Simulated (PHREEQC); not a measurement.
Part of a PHREEQC output (ion-association model, wateq4f.dat) (species under 1e-09 mol/kgw left out):

```
Initial solution 1.

-----------------------------Solution composition------------------------------

	Elements           Molality       Moles

	Cl                3.400e-03   3.400e-03
	K                 3.400e-03   3.400e-03
	S(6)              7.500e-03   7.500e-03

----------------------------Description of solution----------------------------

                                       pH  =   2.042      Charge balance
                                       pe  =   4.000
                        Activity of water  =   1.000
                 Ionic strength (mol/kgw)  =   1.617e-02
                       Mass of water (kg)  =   1.000e+00
                 Total alkalinity (eq/kg)  =  -1.500e-02
                       Temperature (°C)  =  70.00
                  Electrical balance (eq)  =  -3.192e-16
 Percent error, 100*(Cat-|An|)/(Cat+|An|)  =  -0.00
                               Iterations  =  10
                                  Total H  = 1.110274e+02
                                  Total O  = 5.553622e+01

----------------------------Distribution of species----------------------------

                                               Log       Log       Log    mole V
   Species          Molality    Activity  Molality  Activity     Gamma  cm³/mol

   H+              1.020e-02   9.068e-03    -1.991    -2.042    -0.051      0.00
   H2O             5.551e+01   9.996e-01     1.744    -0.000     0.000     18.43
Cl            3.400e-03
   Cl-             3.400e-03   2.951e-03    -2.469    -2.530    -0.061     (0)
K             3.400e-03
   K+              3.330e-03   2.890e-03    -2.478    -2.539    -0.061     (0)
   KSO4-           7.039e-05   6.164e-05    -4.152    -4.210    -0.058     (0)
S(6)          7.500e-03
   HSO4-           4.797e-03   4.182e-03    -2.319    -2.379    -0.060     (0)
   SO4-2           2.633e-03   1.534e-03    -2.580    -2.814    -0.234     (0)
   KSO4-           7.039e-05   6.164e-05    -4.152    -4.210    -0.058     (0)

------------------------------Saturation indices-------------------------------

  Phase               SI** log IAP   log K(343 K,   1 atm)

  H2(g)           -12.08    -15.40   -3.32  H2
  H2O(g)           -0.50     -0.00    0.50  H2O
  O2(g)           -45.86    -48.95   -3.09  O2

**For a gas, SI = log10(fugacity). Fugacity = pressure * phi / 1 atm.
  For ideal gases, phi = 1.
```

Question: What share of the K does its main species hold, and what mean charge does dissolved K carry?

Answer: K+ holds 98 % of the K; over all its species the charge per K is 0.96.

No solid was allowed to form. Species that the database lacks are ignored. Constants without temperature data keep their 25 °C values here. Rows of some solids may be left out of the saturation table. The pe isn't typed and stays at its default of 4, so the indices of metals, sulfur and redox gases mean little. Solids whose constants lack an enthalpy keep their 25 °C log K in the table.
